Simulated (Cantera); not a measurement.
Feed: 1 mol SiC, 0.018 mol CO₂, 270 mol N₂, at 0.270 Pa.

Method: chemical equilibrium by Gibbs-energy minimisation in Cantera with the NASA 1993 tables (ideal gas, pure condensed phases). Candidate condensed phases: C, Si, SiC, SiO₂, Si₂N₂O, Si₃N₄; 34 gas species. Kinetics and transport are ignored.

At 1400 K, list the 4 most abundant gas species with their mole fractions, and the condensed phases.

N₂ 1.000, CO 0.000110, SiO 2.37e-5, Si 1.92e-5. Condensed: SiC(s).
